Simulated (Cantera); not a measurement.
**Si3N4 + H2O + N2 (nitride etching)**

Feed: 1 mol Si3N4, 4.7 mol H2O, 4.3 mol N2.

Cantera equilibrium calculation (NASA polynomials, part measured and part estimated; ideal gas, pure solids and liquids). Candidate condensed phases: H2O, Si, SiO2, Si2N2O, Si3N4; 35 gas species. Mutual solubility and eutectic melting of coexisting phases are not modelled. The tables hold silica as quartz up to 1696 K and as liquid above; real silica turns to tridymite and cristobalite and melts near 1996 K. Gases not in the tables: Si(OH)4. Equilibrium is a limit: real reactors are often held back by kinetics, nucleation or transport.

Stable condensed phases:

```
T in K \ P in Pa
              1    6.8     46    320   2200  15000 100000
   1475       A      A      B      B      B      B      B
   1425       A      A      B      B      B      B      B
   1375       A      B      B      B      B      B      B
   1325       B      B      B      B      B      B      B
   1275       B      B      B      B      B      B      B
   1225       B      B      B      B      B      B      B
   1175       B      B      B      B      B      B      B
   1125       B      B      B      B      B      B      B
   1075       B      B      B      B      B      B      B
```

A: SiO2; B: SiO2 + Si2N2O.
